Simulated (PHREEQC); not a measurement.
Solution (20 °C): 0.042 mol/kgw HF, 0.015 mol/kgw KF, 0.00094 mol/kgw H2SiF6 and 0.26 mol/kgw H2SO4. Closed to the air; pH follows from the charge balance.

Model: ion-association model, phreeqc.dat, run in PHREEQC.

Q: Give the saturation index SI = log(IAP/K) of Chalcedony (SiO2), Quartz (SiO2), before anything precipitates. Which could form?

A: Chalcedony -5.61; Quartz -5.17. All of them are undersaturated. (pH 0.66.)

SiF6-2 is the database's only silicon fluoride.

A positive SI says that a solid can form, not how fast.
